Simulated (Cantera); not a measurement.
**Adiabatic ignition**

An adiabatic, constant-pressure homogeneous reactor starts with C2H4 : O2 : N2 = 1 : 1.76 : 6.88 (molar parts), at 1748 K and 2500000 Pa.

Computed with Cantera and GRI-Mech 3.0 (53 species, 325 reactions). GRI-Mech 3.0 was tuned for natural gas; its chemistry of ethylene as a main component is partial and can be far from experiment. The pressure lies above the range GRI-Mech 3.0 was tuned for (to about 10 atm). Above 3000 K some thermodynamic fits are extrapolated.

```
t (s)     T (K)  x C2H4      x O2   x CO2   x H2O2    x HCN    x H2   x C2H
--------  -----  ------  --------  ------  -------  -------  ------  ------
2.00e-6    3120  <1e-12  0.000590  0.0281  2.68e-7  1.10e-5  0.0707  <1e-12
8.53e-6    3145  <1e-12  0.000409  0.0282  2.17e-7  6.92e-7  0.0713  <1e-12
3.64e-5    3140  <1e-12  0.000388  0.0279  2.09e-7  1.10e-6  0.0718  <1e-12
0.000155   3138  <1e-12  0.000383  0.0279  2.07e-7  1.21e-6  0.0719  <1e-12
0.000663   3138  <1e-12  0.000383  0.0279  2.07e-7  1.21e-6  0.0719  <1e-12
0.00283    3138  <1e-12  0.000383  0.0279  2.07e-7  1.21e-6  0.0719  <1e-12
0.0121     3138  <1e-12  0.000383  0.0279  2.07e-7  1.21e-6  0.0719  <1e-12
0.0515     3138  <1e-12  0.000383  0.0279  2.07e-7  1.21e-6  0.0719  <1e-12
0.220      3138  <1e-12  0.000383  0.0279  2.07e-7  1.21e-6  0.0719  <1e-12
0.937      3138  <1e-12  0.000383  0.0279  2.07e-7  1.21e-6  0.0719  <1e-12
4.00       3138  <1e-12  0.000383  0.0279  2.07e-7  1.21e-6  0.0719  <1e-12
```
x: mole fraction; the columns are a selection and need not sum to one.

```json
{
  "time_of_steepest_temperature_rise": "0.847 µs",
  "temperature at 4.00 s": "3138 K",
  "equilibrium_temperature": "3138 K",
  "x(C2H4) at 4.00 s": "<1e-12 (gas-phase equilibrium <1e-12)",
  "x(O2) at 4.00 s": "0.000383 (gas-phase equilibrium 0.000383)",
  "x(CO2) at 4.00 s": "0.0279 (gas-phase equilibrium 0.0279)"
}
```
